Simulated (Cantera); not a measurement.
A perfectly stirred reactor is fed with 7.75 % C2H6, 19.4 % O2, 72.9 % N2, equivalence ratio 1.4, at 7500 Torr; it is adiabatic with a 550 K inlet, and is followed from long to short residence time, starting on the burning branch (τ in s: 0.12, 0.046, 0.018, 0.0068, 0.0026, 0.001, 0.00039, 0.00015, 5.7e-05, 2.2e-05, 8.4e-06).

Cantera simulation using GRI-Mech 3.0 (53 species, 325 reactions); the numbers are that mechanism's predictions, not measurements.

Task: Predict: blow-out, bracketed by the residence times tried; x(C2H6) at τ = 0.120 s; x(O2) at τ = 0.120 s; x(CH2CO) at τ = 0.120 s; x(CH2) at τ = 0.120 s; x(CH4) at τ = 0.120 s; x(C2H6) at τ = 1.00 ms; x(O2) at τ = 1.00 ms; x(CH2CO) at τ = 1.00 ms; x(CH2) at τ = 1.00 ms; x(CH4) at τ = 1.00 ms.

Result: 
| Quantity | Value |
|---|---|
| blow-out, bracketed by the residence times tried | burning at 57.0 µs, out at 22.0 µs |
| x(C2H6) at τ = 0.120 s | 9.60e-8 |
| x(O2) at τ = 0.120 s | 1.69e-5 |
| x(CH2CO) at τ = 0.120 s | 1.44e-7 |
| x(CH2) at τ = 0.120 s | 9.10e-8 |
| x(CH4) at τ = 0.120 s | 3.88e-5 |
| x(C2H6) at τ = 1.00 ms | 1.04e-5 |
| x(O2) at τ = 1.00 ms | 0.000971 |
| x(CH2CO) at τ = 1.00 ms | 1.33e-5 |
| x(CH2) at τ = 1.00 ms | 6.41e-6 |
| x(CH4) at τ = 1.00 ms | 0.000841 |
